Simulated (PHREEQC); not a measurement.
PHREEQC input (ion-association model, wateq4f.dat):

```
SOLUTION 1
  temp 85
  units mmol/kgw
  pH 7 charge
  N(5) 0.0304
  Fe(3) 0.0028
END
```

Output:

```
Initial solution 1.

-----------------------------Solution composition------------------------------

	Elements           Molality       Moles

	Fe(3)             2.800e-06   2.800e-06
	N(5)              3.040e-05   3.040e-05

----------------------------Description of solution----------------------------

                                       pH  =   4.561      Charge balance
                                       pe  =   4.000
                        Activity of water  =   1.000
                 Ionic strength (mol/kgw)  =   3.045e-05
                       Mass of water (kg)  =   1.000e+00
                 Total alkalinity (eq/kg)  =  -2.760e-05
                       Temperature (°C)  =  85.00
                  Electrical balance (eq)  =   1.412e-20
 Percent error, 100*(Cat-|An|)/(Cat+|An|)  =   0.00
                               Iterations  =   8
                                  Total H  = 1.110125e+02
                                  Total O  = 5.550631e+01

----------------------------Distribution of species----------------------------

                                               Log       Log       Log    mole V
   Species          Molality    Activity  Molality  Activity     Gamma  cm³/mol

   H+              2.769e-05   2.749e-05    -4.558    -4.561    -0.003      0.00
   OH-             1.109e-08   1.101e-08    -7.955    -7.958    -0.003     (0)
   H2O             5.551e+01   1.000e+00     1.744    -0.000     0.000     18.60
Fe(3)         2.800e-06
   Fe(OH)2+        2.657e-06   2.638e-06    -5.576    -5.579    -0.003     (0)
   Fe(OH)3         1.091e-07   1.091e-07    -6.962    -6.962     0.000     (0)
   FeOH+2          3.391e-08   3.293e-08    -7.470    -7.482    -0.013     (0)
   Fe(OH)4-        2.713e-11   2.694e-11   -10.566   -10.570    -0.003     (0)
   Fe+3            7.905e-12   7.408e-12   -11.102   -11.130    -0.028     (0)
   Fe2(OH)2+4      4.164e-15   3.706e-15   -14.380   -14.431    -0.051     (0)
   Fe3(OH)4+5      2.442e-20   2.035e-20   -19.612   -19.691    -0.079     (0)
H(0)          6.506e-21
   H2              3.253e-21   3.253e-21   -20.488   -20.488     0.000     (0)
N(5)          3.040e-05
   NO3-            3.040e-05   3.018e-05    -4.517    -4.520    -0.003     (0)
O(0)          1.038e-35
   O2              5.188e-36   5.188e-36   -35.285   -35.285     0.000     (0)

------------------------------Saturation indices-------------------------------

  Phase               SI** log IAP   log K(358 K,   1 atm)

  Fe(OH)3(a)       -2.34      2.55    4.89  Fe(OH)3
  Goethite          5.33      2.55   -2.78  FeOOH
  H2(g)           -17.12    -20.49   -3.37  H2
  H2O(g)           -0.22     -0.00    0.22  H2O
  Hematite         12.90      5.10   -7.80  Fe2O3
  Maghemite        -1.28      5.10    6.39  Fe2O3
  O2(g)           -32.17    -35.28   -3.11  O2

**For a gas, SI = log10(fugacity). Fugacity = pressure * phi / 1 atm.
  For ideal gases, phi = 1.
```

This is a speciation only: nothing precipitates in the calculation. Examples of supersaturated solids here: Hematite (slow to form), Goethite (slow to form). Others may be too. Species that the database lacks are ignored. Constants without temperature data keep their 25 °C values here. Rows of some solids may be left out of the saturation table. The pe isn't typed and stays at its default of 4, so the indices of metals, sulfur and redox gases mean little. Solids whose constants lack an enthalpy keep their 25 °C log K in the table.
